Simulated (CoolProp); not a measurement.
Vapour pressure (MPa) of CF3OCH3 (HFE-143m): the reference equation beside estimates from Tc = 104.8 °C, pc = 3.645 MPa, ω = 0.289.

Computed with CoolProp (reference Helmholtz-energy equation of state, Akasaka 2012).

| T (°C) | reference | Lee-Kesler | Soave-Redlich-Kwong |
|---|---|---|---|
| 6.25 | 0.3187 | 0.3209 | 0.3209 |
| 14.85 | 0.4219 | 0.4254 | 0.4259 |
| 23.45 | 0.5487 | 0.5534 | 0.5552 |
| 32.05 | 0.7022 | 0.7081 | 0.7120 |
| 40.65 | 0.8858 | 0.8926 | 0.8997 |
| 49.25 | 1.103 | 1.111 | 1.122 |
| 57.85 | 1.358 | 1.366 | 1.382 |
| 66.45 | 1.654 | 1.662 | 1.685 |
| 75.05 | 1.997 | 2.006 | 2.033 |

Absolute difference from the reference over all 9 rows, mean and median: Lee-Kesler 0.7 and 0.7 %, Soave-Redlich-Kwong 1.4 and 1.6 %.
